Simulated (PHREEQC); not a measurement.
Predominance of Fe at 40 °C: total Fe 7e-06 mol/kgw, in an inert sodium salt; pH is set by adding NaOH or an inert acid, and the ionic strength runs from 0.0010 to 0.46 mol/kgw over the map. No CO2 enters from the air. The second axis is log10 of total P in mol/kgw; Fe is present as Fe(3), under 0.21 atm of O2. The run lets Hematite, Strengite precipitate or redissolve, and no other solid.  Each point names the form that holds most of the Fe.

The numbers come from PHREEQC with the ion-association model, wateq4f.dat.

```
log total P | pH from 2 to 12 in steps of 0.62
  -1.2 | b  c  a  a  a  a  a  a  a  a  a  a  a  a  a  a  a
 -1.62 | b  c  a  a  a  a  a  a  a  a  a  a  a  a  a  a  a
 -2.03 | b  a  a  a  a  a  a  a  a  a  a  a  a  a  a  a  a
 -2.45 | a  a  a  a  a  a  a  a  a  a  a  a  a  a  a  a  a
 -2.87 | a  a  a  a  a  a  a  a  a  a  a  a  a  a  a  a  a
 -3.28 | a  a  a  a  a  a  a  a  a  a  a  a  a  a  a  a  a
  -3.7 | a  a  a  a  a  a  a  a  a  a  a  a  a  a  a  a  a
 -4.12 | a  a  a  a  a  a  a  a  a  a  a  a  a  a  a  a  a
 -4.53 | a  a  a  a  a  a  a  a  a  a  a  a  a  a  a  a  a
 -4.95 | a  a  a  a  a  a  a  a  a  a  a  a  a  a  a  a  a
 -5.37 | a  a  a  a  a  a  a  a  a  a  a  a  a  a  a  a  a
 -5.78 | a  a  a  a  a  a  a  a  a  a  a  a  a  a  a  a  a
  -6.2 | a  a  a  a  a  a  a  a  a  a  a  a  a  a  a  a  a
```

Key: a = Hematite (solid), b = FeH2PO4+2, c = Strengite (solid).

Phases and species missing from the database can't appear, and slow reactions may keep a real system off this map. H3PO4, which wateq4f.dat lacks, is added to it with the constant of phreeqc.dat. Constants without temperature data keep their 25 °C values here.
